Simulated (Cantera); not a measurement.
**Silicon carbide growth: SiF4 + C2H4 + H2**

Charge: 1 mol SiF4, 0.0074 mol C2H4, a varied amount of H2, at 0.100 bar.

Method: chemical equilibrium by Gibbs-energy minimisation in Cantera with the NASA 1993 tables (ideal gas, pure condensed phases). Candidate condensed phases: C, C6H6, C7H8, C8H18, Si, SiC; 113 gas species. The tables' values for SiF2, SiF3 are old estimates. Kinetics and transport are ignored.

**Question.** Map the stable condensed phases over T = 998, 1098, 1198, 1298, 1398, 1498, 1598, 1698, 1798, 1898, 1998, 2098, 2198, 2298 K and n(H2) in mol = 1.5, 2.1, 3.1, 4.4, 6.4, 9.2, 13, 19, 28.

**Answer.** 
```
T in K \ n(H2) in mol
         1.5 2.1 3.1 4.4 6.4 9.2  13  19  28
   2298    A   A   B   B   B   B   B   B   B
   2198    A   A   A   B   B   B   B   B   B
   2098    A   A   A   A   B   B   B   B   B
   1998    A   A   A   A   A   A   B   B   B
   1898    A   A   A   A   A   A   A   C   C
   1798    A   A   A   A   A   A   D   C   C
   1698    A   A   A   A   A   A   D   C   C
   1598    A   A   A   A   A   A   D   C   C
   1498    A   A   A   A   A   D   D   C   C
   1398    A   A   A   A   A   A   D   D   C
   1298    A   A   A   A   A   A   A   C   C
   1198    A   A   A   A   A   A   B   B   B
   1098    A   A   A   A   B   B   B   B   B
    998    A   A   B   B   B   B   B   B   B
```
A: C; B: gas only; C: SiC; D: C + SiC.
